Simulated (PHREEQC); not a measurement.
Consider water at 25 °C with 33 mmol/kgw TMAH, 0.33 mmol/kgw H4SiO4 and 7.2 mmol/kgw Na2CO3. Closed to the air; pH follows from the charge balance.

Equilibrium calculation in PHREEQC: ion-association model, phreeqc.dat.

### Question
Give the saturation index SI = log(IAP/K) of Quartz (SiO2), Chalcedony (SiO2), SiO2(a) (SiO2), before anything precipitates. Which could form?

### Answer
Quartz -2.29; Chalcedony -2.72; SiO2(a) -3.56. All of them are undersaturated. (pH 12.42.)

(CH3)4N+ isn't in the database: it is added as a free cation with an ion size of 4 Å.

A positive SI says that a solid can form, not how fast.
